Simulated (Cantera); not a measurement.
Feed: 1 mol CH₃SiH₃, 0.37 mol C₂H₂, 1000 mol H₂.

Method: chemical equilibrium by Gibbs-energy minimisation in Cantera with the NASA 1993 tables (ideal gas, pure condensed phases). Candidate condensed phases: C, C₆H₆, C₇H₈, C₈H₁₈, Si, SiC; 87 gas species. The feed counts by its element totals alone. Rates play no part.

What condenses at these points (T in K, P in Pa): (1673, 720); (1373, 720); (1973, 14000); (2573, 37000); (1973, 100); (1973, 100000)?


```
T (K)  P in Pa  condensed phases  Si condensed (%)
-----  -------  ----------------  ----------------
1673       720           C + SiC              99.9
1373       720           C + SiC             100.0
1973     14000               SiC              97.4
2573     37000          gas only               0.0
1973       100                 C               0.0
1973    100000               SiC              98.8
```
